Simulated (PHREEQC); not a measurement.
PHREEQC input (ion-association model, wateq4f.dat):

```
SOLUTION 1
  temp 25
  units mol/kgw
  pH 7 charge
  Al 0.0039
  Na 0.0039
END
```

Output (species under 1e-10 mol/kgw left out):

```
Initial solution 1.

-----------------------------Solution composition------------------------------

	Elements           Molality       Moles

	Al                3.900e-03   3.900e-03
	Na                3.900e-03   3.900e-03

----------------------------Description of solution----------------------------

                                       pH  =   8.635      Charge balance
                                       pe  =   4.000
                        Activity of water  =   1.000
                 Ionic strength (mol/kgw)  =   3.900e-03
                       Mass of water (kg)  =   1.000e+00
                 Total alkalinity (eq/kg)  =   1.560e-02
                       Temperature (°C)  =  25.00
                  Electrical balance (eq)  =   7.493e-12
 Percent error, 100*(Cat-|An|)/(Cat+|An|)  =   0.00
                               Iterations  =   7
                                  Total H  = 1.110280e+02
                                  Total O  = 5.552182e+01

----------------------------Distribution of species----------------------------

                                               Log       Log       Log    mole V
   Species          Molality    Activity  Molality  Activity     Gamma  cm³/mol

   OH-             4.627e-06   4.321e-06    -5.335    -5.364    -0.030     (0)
   H+              2.465e-09   2.317e-09    -8.608    -8.635    -0.027      0.00
   H2O             5.551e+01   9.999e-01     1.744    -0.000     0.000     18.07
Al            3.900e-03
   Al(OH)4-        3.895e-03   3.642e-03    -2.409    -2.439    -0.029     (0)
   Al(OH)3         4.474e-06   4.478e-06    -5.349    -5.349     0.000     (0)
   Al(OH)2+        7.522e-08   7.041e-08    -7.124    -7.152    -0.029     (0)
Na            3.900e-03
   Na+             3.900e-03   3.647e-03    -2.409    -2.438    -0.029     (0)

------------------------------Saturation indices-------------------------------

  Phase               SI** log IAP   log K(298 K,   1 atm)

  Al(OH)3(a)        0.79     11.59   10.80  Al(OH)3
  Boehmite          3.01     11.59    8.58  AlOOH
  Diaspore          4.71     11.59    6.88  AlOOH
  Gibbsite          3.48     11.59    8.11  Al(OH)3
  H2(g)           -25.27    -28.42   -3.15  H2
  H2O(g)           -1.51     -0.00    1.51  H2O
  O2(g)           -32.65    -35.54   -2.89  O2

**For a gas, SI = log10(fugacity). Fugacity = pressure * phi / 1 atm.
  For ideal gases, phi = 1.
```

This is a speciation only: nothing precipitates in the calculation. Examples of supersaturated solids here: Al(OH)3(a), Boehmite (slow to form). Others may be too. Rows of some solids may be left out of the saturation table. The pe isn't typed and stays at its default of 4, so the indices of metals, sulfur and redox gases mean little.
